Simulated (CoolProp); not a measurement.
A single-stage vapour-compression cycle with the fluid: evaporating at 214.15 K (dew point), condensing at 251.15 K (bubble point), superheat 5 K, subcooling 8 K, compressor efficiency 0.65, no pressure losses. The same conditions are run with several fluids, on thermodynamics alone (safety and materials aside).

Values from CoolProp's reference Helmholtz-energy equation of state of each fluid (propylene: Lemmon 2013; R143a: Lemmon and Jacobsen 2000; R1123: Akasaka 2020; R410A: Lemmon 2003; C2F6 (R116): Lemmon 2006; CH2F2 (R32): Tillner-Roth 1997). Blends and air are pseudo-pure fits.

```json
[
 {"fluid": "propylene", "cooling COP": "3.42", "pressure ratio": "?", "discharge temperature (K)": "304.3", "refrigerating effect (kJ/kg)": "394", "volumetric capacity (kJ/m³)": "544"},
 {"fluid": "R143a", "cooling COP": "3.41", "pressure ratio": "5.23", "discharge temperature (K)": "292.4", "refrigerating effect (kJ/kg)": "200", "volumetric capacity (kJ/m³)": "532"},
 {"fluid": "R1123", "cooling COP": "3.36", "pressure ratio": "?", "discharge temperature (K)": "297.2", "refrigerating effect (kJ/kg)": "189", "volumetric capacity (kJ/m³)": "1000"},
 {"fluid": "R410A", "cooling COP": "?", "pressure ratio": "5.49", "discharge temperature (K)": "317.0", "refrigerating effect (kJ/kg)": "243", "volumetric capacity (kJ/m³)": "675"},
 {"fluid": "C2F6 (R116)", "cooling COP": "3.16", "pressure ratio": "3.86", "discharge temperature (K)": "265.9", "refrigerating effect (kJ/kg)": "81.1", "volumetric capacity (kJ/m³)": "1700"},
 {"fluid": "CH2F2 (R32)", "cooling COP": "3.26", "pressure ratio": "5.48", "discharge temperature (K)": "351.3", "refrigerating effect (kJ/kg)": "347", "volumetric capacity (kJ/m³)": "701"}
]
```

### Question
Fill in the missing entries.

### Answer

- propylene, pressure ratio: 4.86
- R1123, pressure ratio: 4.72
- R410A, cooling COP: 3.34
